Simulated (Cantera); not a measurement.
An isothermal, constant-pressure homogeneous reactor starts with 0.716 % C2H4, 1.18 % O2, 98.1 % N2, equivalence ratio 1.8, at 1250 K and 975 Torr.

Computed with Cantera and GRI-Mech 3.0 (53 species, 325 reactions). GRI-Mech 3.0 was tuned for natural gas; its chemistry of ethylene as a main component is partial and can be far from experiment.

Problem. Predict: x(C2H4) at 200 s; x(H) at 200 s; x(CO2) at 200 s.

Solution. 
| Quantity | Value |
|---|---|
| x(C2H4) at 200 s | 1.32e-5 (gas-phase equilibrium <1e-12) |
| x(H) at 200 s | 3.48e-8 (gas-phase equilibrium 4.03e-8) |
| x(CO2) at 200 s | 0.00369 (gas-phase equilibrium 0.00388) |
